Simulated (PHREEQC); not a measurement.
A made-up water analysis in mmol/kgw, 25 °C, pH 5.88, pe 8.9:

| constituent | mmol/kgw |
|---|---|
| Na | 67.1 |
| K | 1.34 |
| Ca | 0.425 |
| Mg | 8.36 |
| Cl | 76 |
| S(6) | 4.95 |
| Alkalinity (meq/kgw) | 0.0153 |
| Pb | 0.212 |
| Ba | 0.02 |
| Zn | 0.656 |
| O(0) (counted as O atoms) | 0.52 |
| F | 0.3 |
| Sr | 0.0714 |

Valence states are taken as typed.

Equilibrium calculation in PHREEQC: ion-association model, wateq4f.dat.

Precipitation was switched off in this run.

**Question.** Predict the charge-balance error.

**Answer.** charge-balance error 1.0 %.

**Question.** In which forms is Ca present?

**Answer.** Ca+2 91 %, CaSO4 9.1 % of the Ca.

The solution is supersaturated, for example in Barite, Anglesite, so a real one may precipitate; this is no full list.
